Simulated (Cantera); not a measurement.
Charge: 1 mol CHF3, 0.031 mol HCl, 0.88 mol H2, at 0.100 bar.

Method: chemical equilibrium by Gibbs-energy minimisation in Cantera with the NASA 1993 tables (ideal gas, pure condensed phases). Candidate condensed phases: C, C6H6, C7H8, C8H18; 118 gas species. Gases not in the tables: C2F6 and larger saturated fluorocarbons. Rates play no part. All values below are at 1973 K.

Base state: HF 0.967, CF4 0.0163, Cl 0.00843, CF2 0.00359, HCl 0.00229, F 0.00175, CF3 0.000196, Cl2 1.61e-5 (mole fractions); condensed: C(graphite).

What changes in the equilibrium state with this change: HCl from 0.031 to 0.01 mol?


```json
[
 {"species": "HF", "before": "0.967", "after": "0.973"},
 {"species": "CF4", "before": "0.0163", "after": "0.0179"},
 {"species": "CF2", "before": "0.00359", "after": "0.00376"},
 {"species": "Cl", "before": "0.00843", "after": "0.00276"},
 {"species": "Cl2", "before": "1.61e-5", "after": "1.73e-6"},
 {"species": "HCl", "before": "0.00229", "after": "0.000740"},
 {"species": "CClF3", "before": "1.33e-5", "after": "4.66e-6"},
 {"species": "CF3", "before": "0.000196", "after": "0.000210"},
 {"species": "C(graphite), mol", "before": "0.942", "after": "0.938"}
]
```
